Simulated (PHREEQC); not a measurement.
Predominance of As at 25 °C: total As 2e-06 mol/kgw, in an inert sodium salt; pH is set by adding NaOH or an inert acid, and the ionic strength runs from 0.10 to 0.24 mol/kgw over the map. No CO2 enters from the air. The second axis is pe, inside the stability field of water, with full redox equilibrium. Only these solids could form: Arsenolite, As_native.  Each point names the form that holds most of the As.

All values are PHREEQC results (ion-association model, wateq4f.dat), not measurements.

Which form predominates at each of these points? (1) pH 5, pe -1 (Eh -0.06 V); (2) pH 1, pe 0 (Eh 0.00 V); (3) pH 4, pe 8 (Eh 0.47 V); (4) pH 4, pe 12 (Eh 0.71 V).

(1) H3AsO3 (aq); (2) As_native (solid); (3) H2AsO4-; (4) H2AsO4-.

Phases and species missing from the database can't appear, and slow reactions may keep a real system off this map.
